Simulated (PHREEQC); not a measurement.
Predominance of Fe at 25 °C: total Fe 1e-05 mol/kgw, Cl 0.00089, in an inert sodium salt; pH is set by adding NaOH or an inert acid, and the ionic strength runs from 0.013 to 0.15 mol/kgw over the map. No CO2 enters from the air. The second axis is pe, inside the stability field of water, with full redox equilibrium. Solids allowed: Hematite, Magnetite. Others were left out.  Each point names the form that holds most of the Fe.

Model: ion-association model, wateq4f.dat, run in PHREEQC.

Task: Which form predominates at each of these points? (1) pH 13, pe -11.5 (Eh -0.68 V); (2) pH 1, pe 3.5 (Eh 0.21 V); (3) pH 7, pe 8 (Eh 0.47 V); (4) pH 3, pe 3.5 (Eh 0.21 V); (5) pH 10, pe -8.5 (Eh -0.50 V); (6) pH 13, pe 2 (Eh 0.12 V).

Result: (1) Magnetite (solid); (2) Fe+2; (3) Hematite (solid); (4) Fe+2; (5) Magnetite (solid); (6) Hematite (solid).

Phases and species missing from the database can't appear, and slow reactions may keep a real system off this map.  Solid Fe(OH)2 and iron metal are not in the database. Bromine and chlorine redox is not in the database.
